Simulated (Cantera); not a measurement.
Charge: 1 mol CCl4, 0.0098 mol Si, 0.029 mol CH4, equilibrated at 2302 °C and 75.0 Torr.

Method: chemical equilibrium by Gibbs-energy minimisation in Cantera with the NASA 1993 tables (ideal gas, pure condensed phases). Candidate condensed phases: C, C6H6, C7H8, C8H18, Si, SiC; 109 gas species. The tables' values for SiCl3, SiCl are old estimates; treat these amounts as uncertain. Rates play no part.

Base state: Cl 0.963, HCl 0.0290, Cl2 0.00553, SiCl2 0.00202, SiCl3 0.000390, H 0.000254, C2Cl2 6.14e-5, SiCl4 4.38e-5 (mole fractions); condensed: C(graphite).

Question: What changes in the equilibrium state with this change: CCl4 replaced by CHF3?

Answer: 
```json
[
 {"species": "HF", "before": "0", "after": "0.510"},
 {"species": "CF2", "before": "0", "after": "0.247"},
 {"species": "F", "before": "0", "after": "0.190"},
 {"species": "Cl", "before": "0.963", "after": "0"},
 {"species": "CF4", "before": "0", "after": "0.0320"},
 {"species": "HCl", "before": "0.0290", "after": "0"},
 {"species": "SiF4", "before": "0", "after": "0.00446"},
 {"species": "CF3", "before": "0", "after": "0.00787"},
 {"species": "CF", "before": "0", "after": "0.00777"},
 {"species": "Cl2", "before": "0.00553", "after": "0"},
 {"species": "SiCl2", "before": "0.00202", "after": "0"},
 {"species": "C(graphite), mol", "before": "1.03", "after": "0.384"}
]
```
The tables' values for SiF3 are old estimates; treat these amounts as uncertain. Gases not in the tables: C2F6 and larger saturated fluorocarbons.
